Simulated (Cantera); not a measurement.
Predominance diagram of Mg at 1202 °C against the partial pressures of O2 and Cl2 (log10, bar). Standard-state values (1 bar) from the NASA 1993 polynomials, evaluated with Cantera. Candidates: Mg(l), MgCl2(l), MgO(s). Only these pure phases compete in this equilibrium. Not in the tables: oxide halides.

Problem. Which phase is stable at these pairs, and which metal-bearing vapour leads over it? (-9.2, -4); (-3.1, -6); (-18.5, -6); (-4.6, -5); (-9.2, -2); (-15.4, 0); (-3.1, 0)

Solution. 
```tsv
log p(O2)	log p(Cl2)	phase	chief vapour	log p (bar)
-9.2	-4	MgCl2(l)	MgCl2	-0.6
-3.1	-6	MgO(s)	MgCl2	-5.3
-18.5	-6	MgCl2(l)	MgCl2	-0.6
-4.6	-5	MgO(s)	MgCl2	-3.6
-9.2	-2	MgCl2(l)	MgCl2	-0.6
-15.4	0	MgCl2(l)	MgCl2	-0.6
-3.1	0	MgCl2(l)	MgCl2	-0.6
```
